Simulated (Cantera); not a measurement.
An isothermal, constant-pressure homogeneous reactor starts with C2H4 : O2 : N2 = 0.014 : 0.023 : 1 (molar parts), equivalence ratio 1.8, at 950 K and 1.00 bar. Integrator tolerance rtol = 1e-08.

Detailed kinetics in Cantera: GRI-Mech 3.0 (53 species, 325 reactions). GRI-Mech 3.0 was tuned for natural gas; its chemistry of ethylene as a main component is partial and can be far from experiment. Below about 1000 K GRI-Mech 3.0 lacks low-temperature oxidation paths. The temperature is held fixed by assumption; the heat of reaction is taken as removed at once.

Q: What does this change do: O2 0.023 to 0.011 parts?

A: 
```
quantity                                            before                                     after
-----------------  ---------------------------------------  ----------------------------------------
x(C2H4) at 50.0 s   0.00151 (gas-phase equilibrium <1e-12)   0.00628 (gas-phase equilibrium 2.27e-6)
x(O2) at 50.0 s     4.85e-7 (gas-phase equilibrium <1e-12)    1.09e-8 (gas-phase equilibrium <1e-12)
x(NO2) at 50.0 s     <1e-12 (gas-phase equilibrium <1e-12)     <1e-12 (gas-phase equilibrium <1e-12)
x(NO) at 50.0 s    4.09e-12 (gas-phase equilibrium <1e-12)     <1e-12 (gas-phase equilibrium <1e-12)
x(OH) at 50.0 s    5.34e-12 (gas-phase equilibrium <1e-12)   2.96e-12 (gas-phase equilibrium <1e-12)
x(CO2) at 50.0 s    0.00331 (gas-phase equilibrium 0.0102)  0.000567 (gas-phase equilibrium 5.06e-6)
```
